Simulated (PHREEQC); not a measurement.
PHREEQC input (ion-association model, wateq4f.dat):

```
SOLUTION_SPECIES
  PO4-3 + 3H+ = H3PO4  # constants of phreeqc.dat
    -log_k 21.721
    -delta_h -10.1 kJ
SOLUTION 1
  temp 25
  units mmol/kgw
  pH 7 charge
  S(6) 2.7
  Zn 2.7
  Cl 26
  Cu(2) 13
  P 25
  Na 25
END
```

Output:

```
Initial solution 1.

-----------------------------Solution composition------------------------------

	Elements           Molality       Moles

	Cl                2.600e-02   2.600e-02
	Cu(2)             1.300e-02   1.300e-02
	Na                2.500e-02   2.500e-02
	P                 2.500e-02   2.500e-02
	S(6)              2.700e-03   2.700e-03
	Zn                2.700e-03   2.700e-03

----------------------------Description of solution----------------------------

                                       pH  =   4.551      Charge balance
                                       pe  =   4.000
                        Activity of water  =   0.998
                 Ionic strength (mol/kgw)  =   7.018e-02
                       Mass of water (kg)  =   1.000e+00
                 Total alkalinity (eq/kg)  =  -6.884e-12
                       Temperature (°C)  =  25.00
                  Electrical balance (eq)  =  -4.400e-11
 Percent error, 100*(Cat-|An|)/(Cat+|An|)  =  -0.00
                               Iterations  =  11
                                  Total H  = 1.110625e+02
                                  Total O  = 5.561703e+01

----------------------------Distribution of species----------------------------

                                               Log       Log       Log    mole V
   Species          Molality    Activity  Molality  Activity     Gamma  cm³/mol

   H+              3.348e-05   2.812e-05    -4.475    -4.551    -0.076      0.00
   OH-             4.511e-10   3.554e-10    -9.346    -9.449    -0.104     (0)
   H2O             5.551e+01   9.984e-01     1.744    -0.001     0.000     18.07
Cl            2.600e-02
   Cl-             2.556e-02   2.018e-02    -1.592    -1.695    -0.103     (0)
   CuCl+           3.591e-04   2.851e-04    -3.445    -3.545    -0.100     (0)
   ZnCl+           7.392e-05   5.869e-05    -4.131    -4.231    -0.100     (0)
   CuCl2           3.041e-06   3.090e-06    -5.517    -5.510     0.007     (0)
   ZnCl2           1.220e-06   1.240e-06    -5.913    -5.906     0.007     (0)
   ZnCl3-          3.538e-08   2.809e-08    -7.451    -7.551    -0.100     (0)
   ZnOHCl          2.522e-08   2.563e-08    -7.598    -7.591     0.007     (0)
   ZnCl4-2         6.764e-10   2.842e-10    -9.170    -9.546    -0.377     (0)
   CuCl3-          2.788e-10   2.213e-10    -9.555    -9.655    -0.100     (0)
   CuCl4-2         5.329e-14   2.239e-14   -13.273   -13.650    -0.377     (0)
Cu(2)         1.300e-02
   Cu+2            1.189e-02   5.247e-03    -1.925    -2.280    -0.355     (0)
   CuSO4           7.425e-04   7.546e-04    -3.129    -3.122     0.007     (0)
   CuCl+           3.591e-04   2.851e-04    -3.445    -3.545    -0.100     (0)
   Cu2(OH)2+2      3.679e-06   1.519e-06    -5.434    -5.819    -0.384     (0)
   CuCl2           3.041e-06   3.090e-06    -5.517    -5.510     0.007     (0)
   CuOH+           2.347e-06   1.863e-06    -5.630    -5.730    -0.100     (0)
   Cu(OH)2         1.360e-07   1.382e-07    -6.867    -6.860     0.007     (0)
   CuCl3-          2.788e-10   2.213e-10    -9.555    -9.655    -0.100     (0)
   CuCl4-2         5.329e-14   2.239e-14   -13.273   -13.650    -0.377     (0)
   Cu(OH)3-        3.688e-16   2.956e-16   -15.433   -15.529    -0.096     (0)
   Cu(OH)4-2       5.073e-24   2.094e-24   -23.295   -23.679    -0.384     (0)
H(0)          1.102e-20
   H2              5.509e-21   5.599e-21   -20.259   -20.252     0.007     (0)
Na            2.500e-02
   Na+             2.491e-02   2.002e-02    -1.604    -1.699    -0.095     (0)
   NaSO4-          8.732e-05   7.066e-05    -4.059    -4.151    -0.092     (0)
   NaHPO4-         2.138e-06   1.730e-06    -5.670    -5.762    -0.092     (0)
O(0)          0.000e+00
   O2              0.000e+00   0.000e+00   -51.885   -51.878     0.007     (0)
P             2.500e-02
   H2PO4-          2.481e-02   2.008e-02    -1.605    -1.697    -0.092     (0)
   HPO4-2          1.055e-04   4.433e-05    -3.977    -4.353    -0.377     (0)
   H3PO4           8.180e-05   8.313e-05    -4.087    -4.080     0.007     (0)
   NaHPO4-         2.138e-06   1.730e-06    -5.670    -5.762    -0.092     (0)
   PO4-3           5.000e-12   7.105e-13   -11.301   -12.148    -0.847     (0)
S(6)          2.700e-03
   SO4-2           1.687e-03   7.043e-04    -2.773    -3.152    -0.379     (0)
   CuSO4           7.425e-04   7.546e-04    -3.129    -3.122     0.007     (0)
   ZnSO4           1.755e-04   1.784e-04    -3.756    -3.749     0.007     (0)
   NaSO4-          8.732e-05   7.066e-05    -4.059    -4.151    -0.092     (0)
   Zn(SO4)2-2      2.474e-06   1.021e-06    -5.607    -5.991    -0.384     (0)
   HSO4-           2.408e-06   1.926e-06    -5.618    -5.715    -0.097     (0)
Zn            2.700e-03
   Zn+2            2.447e-03   1.080e-03    -2.611    -2.966    -0.355     (0)
   ZnSO4           1.755e-04   1.784e-04    -3.756    -3.749     0.007     (0)
   ZnCl+           7.392e-05   5.869e-05    -4.131    -4.231    -0.100     (0)
   Zn(SO4)2-2      2.474e-06   1.021e-06    -5.607    -5.991    -0.384     (0)
   ZnCl2           1.220e-06   1.240e-06    -5.913    -5.906     0.007     (0)
   ZnOH+           5.246e-08   4.205e-08    -7.280    -7.376    -0.096     (0)
   ZnCl3-          3.538e-08   2.809e-08    -7.451    -7.551    -0.100     (0)
   ZnOHCl          2.522e-08   2.563e-08    -7.598    -7.591     0.007     (0)
   ZnCl4-2         6.764e-10   2.842e-10    -9.170    -9.546    -0.377     (0)
   Zn(OH)2         1.687e-11   1.714e-11   -10.773   -10.766     0.007     (0)
   Zn(OH)3-        2.401e-18   1.924e-18   -17.620   -17.716    -0.096     (0)
   Zn(OH)4-2       2.623e-26   1.083e-26   -25.581   -25.965    -0.384     (0)

------------------------------Saturation indices-------------------------------

  Phase               SI** log IAP   log K(298 K,   1 atm)

  Antlerite        -0.08      8.21    8.29  Cu3(OH)4SO4
  Atacamite         0.06      7.40    7.34  Cu2(OH)3Cl
  Bianchite        -4.36     -6.12   -1.76  ZnSO4:6H2O
  Brochantite      -0.31     15.03   15.34  Cu4(OH)6SO4
  Chalcanthite     -2.80     -5.44   -2.64  CuSO4:5H2O
  Cu(OH)2          -1.82      6.82    8.64  Cu(OH)2
  Cu3(PO4)2         5.71    -31.14  -36.85  Cu3(PO4)2
  Cu3(PO4)2:3H2O    3.98    -31.14  -35.12  Cu3(PO4)2:3H2O
  CuOCuSO4        -10.14      1.39   11.53  CuO:CuSO4
  CuSO4            -8.44     -5.43    3.01  CuSO4
  Goslarite        -4.16     -6.12   -1.96  ZnSO4:7H2O
  H2(g)           -17.10    -20.25   -3.15  H2
  H2O(g)           -1.51     -0.00    1.51  H2O
  Halite           -4.98     -3.39    1.58  NaCl
  Langite          -1.76     15.03   16.79  Cu4(OH)6SO4:H2O
  Melanothallite   -9.40     -5.67    3.73  CuCl2
  Mirabilite       -5.44     -6.56   -1.11  Na2SO4:10H2O
  O2(g)           -48.99    -51.88   -2.89  O2
  Tenorite         -0.80      6.82    7.62  CuO
  Thenardite       -6.37     -6.55   -0.18  Na2SO4
  Zincite(c)       -5.01      6.13   11.14  ZnO
  Zincosite        -9.13     -6.12    3.01  ZnSO4
  Zn(OH)2-a        -6.32      6.13   12.45  Zn(OH)2
  Zn(OH)2-b        -5.62      6.13   11.75  Zn(OH)2
  Zn(OH)2-c        -6.07      6.13   12.20  Zn(OH)2
  Zn(OH)2-e        -5.37      6.13   11.50  Zn(OH)2
  Zn(OH)2-g        -5.58      6.13   11.71  Zn(OH)2
  Zn2(OH)2SO4      -7.48      0.02    7.50  Zn2(OH)2SO4
  Zn2(OH)3Cl       -9.18      6.02   15.20  Zn2(OH)3Cl
  Zn3(PO4)2:4w     -1.16    -33.20  -32.04  Zn3(PO4)2:4H2O
  Zn3O(SO4)2      -25.12     -6.10   19.02  ZnO:2ZnSO4
  Zn4(OH)6SO4     -16.12     12.28   28.40  Zn4(OH)6SO4
  Zn5(OH)8Cl2     -20.32     18.18   38.50  Zn5(OH)8Cl2
  ZnCl2           -13.39     -6.36    7.03  ZnCl2
  ZnMetal         -36.72    -10.97   25.76  Zn
  ZnO(a)           -5.18      6.13   11.31  ZnO
  ZnSO4:H2O        -5.55     -6.12   -0.57  ZnSO4:H2O

**For a gas, SI = log10(fugacity). Fugacity = pressure * phi / 1 atm.
  For ideal gases, phi = 1.
```

No solid was allowed to form. Saturation is exceeded, for instance for Cu3(PO4)2:3H2O, Atacamite; the values hold only as long as no solid forms. H3PO4, which wateq4f.dat lacks, is added to it with the constant of phreeqc.dat. The database has no phosphate complexes of Cu, Zn. Rows of some solids may be left out of the saturation table. The pe isn't typed and stays at its default of 4, so the indices of metals, sulfur and redox gases mean little.
